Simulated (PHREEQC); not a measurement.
PHREEQC input (ion-association model, phreeqc.dat):

```
SOLUTION 1
  temp 70
  units mol/kgw
  pH 7 charge
  K 0.0011
  S(6) 0.06
  Cu(2) 0.06
END
```

Output (species under 1e-10 mol/kgw left out):

```
Initial solution 1.

-----------------------------Solution composition------------------------------

	Elements           Molality       Moles

	Cu(2)             6.000e-02   6.000e-02
	K                 1.100e-03   1.100e-03
	S(6)              6.000e-02   6.000e-02

----------------------------Description of solution----------------------------

                                       pH  =   4.461      Charge balance
                                       pe  =   4.000
    Specific Conductance (µS/cm,  70°C)  = 12384
                        Density (g/cm³)  =   0.98698
                               Volume (L)  =   1.02296
                        Activity of water  =   0.998
                 Ionic strength (mol/kgw)  =   1.278e-01
                       Mass of water (kg)  =   1.000e+00
                 Total alkalinity (eq/kg)  =   1.100e-03
                       Temperature (°C)  =  70.00
                  Electrical balance (eq)  =   7.651e-12
 Percent error, 100*(Cat-|An|)/(Cat+|An|)  =   0.00
                               Iterations  =   9
                                  Total H  = 1.110139e+02
                                  Total O  = 5.574750e+01

----------------------------Distribution of species----------------------------

                                               Log       Log       Log    mole V
   Species          Molality    Activity  Molality  Activity     Gamma  cm³/mol

   H+              4.309e-05   3.456e-05    -4.366    -4.461    -0.096      0.00
   OH-             6.449e-09   4.667e-09    -8.190    -8.331    -0.140     -3.63
   H2O             5.551e+01   9.984e-01     1.744    -0.001     0.000     18.43
Cu(2)         6.000e-02
   Cu+2            3.097e-02   1.065e-02    -1.509    -1.973    -0.464    -26.77
   CuSO4           2.774e-02   2.857e-02    -1.557    -1.544     0.013     16.49
   Cu2(OH)2+2      6.388e-04   2.009e-04    -3.195    -3.697    -0.502     (0)
   CuOH+           4.196e-06   3.076e-06    -5.377    -5.512    -0.135     (0)
   Cu(OH)2         1.803e-07   1.857e-07    -6.744    -6.731     0.013     (0)
K             1.100e-03
   K+              9.701e-04   7.052e-04    -3.013    -3.152    -0.139     10.19
   KSO4-           1.299e-04   9.833e-05    -3.886    -4.007    -0.121     34.57
S(6)          6.000e-02
   SO4-2           3.199e-02   1.003e-02    -1.495    -1.999    -0.504     17.52
   CuSO4           2.774e-02   2.857e-02    -1.557    -1.544     0.013     16.49
   HSO4-           1.392e-04   1.042e-04    -3.856    -3.982    -0.126     41.83
   KSO4-           1.299e-04   9.833e-05    -3.886    -4.007    -0.121     34.57

------------------------------Saturation indices-------------------------------

  Phase               SI** log IAP   log K(343 K,   1 atm)

  H2(g)           -17.11    -20.24   -3.14  H2
  H2O(g)           -0.52     -0.00    0.51  H2O
  O2(g)           -36.19    -39.28   -3.09  O2

**For a gas, SI = log10(fugacity). Fugacity = pressure * phi / 1 atm.
  For ideal gases, phi = 1.
```

No solid was allowed to form. Complexes and solids missing from the database can't appear. At this temperature some constants are extrapolated from 25 °C, and those without enthalpy data are left unchanged. Rows of some solids may be left out of the saturation table. The pe isn't typed and stays at its default of 4, so the indices of metals, sulfur and redox gases mean little. Solids whose constants lack an enthalpy keep their 25 °C log K in the table.
